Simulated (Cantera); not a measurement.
Input (Python, Cantera):

```python
import numpy as np
import cantera as ct

gas = ct.Solution("gri30.yaml")
gas.TPX = 1350, 73000, {'C2H6': 0.15, 'O2': 0.003, 'N2': 1}
inlet = ct.Reservoir(gas, clone=True)

reactor = ct.IdealGasConstPressureReactor(gas, energy="off", clone=False)
exhaust = ct.Reservoir(gas, clone=True)
tau = [1, 0.41, 0.16, 0.064, 0.025, 0.01, 0.0039, 0.0016, 0.00061][0]
for a, b in ((inlet, reactor), (reactor, exhaust)):
    ct.MassFlowController(a, b, mdot=lambda t: reactor.mass / tau)
net = ct.ReactorNet([reactor])
show = ['C2H6', 'O2', 'C2H2', 'CH4', 'CH2O', 'H2O2']

rows = []
print(f"{'tau/s':>10s}{'T/K':>9s}" + "".join(f"{s:>11s}" for s in show))
for tau in [1, 0.41, 0.16, 0.064, 0.025, 0.01, 0.0039, 0.0016, 0.00061]:
    net.initial_time = 0.0
    net.advance(30 * tau)
    before = gas.X
    net.advance(40 * tau)
    drift = np.max(np.abs(gas.X - before) / (gas.X + 1e-9))
    rows.append([gas.T, *gas[show].X, drift])
    print(f"{tau:10.3e}{gas.T:9.1f}" + "".join(f"{x:11.3e}" for x in gas[show].X))
```

Result:

```
     tau/s      T/K       C2H6         O2       C2H2        CH4       CH2O       H2O2
 1.000e+00   1350.0  5.293e-04  3.125e-05  7.362e-02  3.173e-02  9.037e-07  9.375e-10
 4.100e-01   1350.0  9.301e-04  5.116e-05  7.149e-02  3.002e-02  1.657e-06  1.981e-09
 1.600e-01   1350.0  1.760e-03  8.463e-05  6.686e-02  2.936e-02  3.276e-06  4.382e-09
 6.400e-02   1350.0  3.419e-03  1.348e-04  5.895e-02  2.940e-02  6.674e-06  9.494e-09
 2.500e-02   1350.0  7.046e-03  2.140e-04  4.664e-02  2.914e-02  1.454e-05  2.078e-08
 1.000e-02   1350.0  1.471e-02  3.451e-04  3.151e-02  2.717e-02  3.232e-05  4.381e-08
 3.900e-03   1350.0  3.123e-02  6.089e-04  1.631e-02  2.176e-02  7.391e-05  9.056e-08
 1.600e-03   1350.0  5.826e-02  1.098e-03  6.261e-03  1.374e-02  1.419e-04  1.570e-07
 6.100e-04   1350.0  9.182e-02  1.838e-03  1.422e-03  6.057e-03  1.776e-04  1.920e-07
```

Computed with Cantera and GRI-Mech 3.0 (53 species, 325 reactions). GRI-Mech 3.0 stops at C3 and has no aromatics, soot or wall deposition, so with more carbon than oxygen in the feed, carbon stays in small species such as C2H2 where larger ones or solid carbon would form.
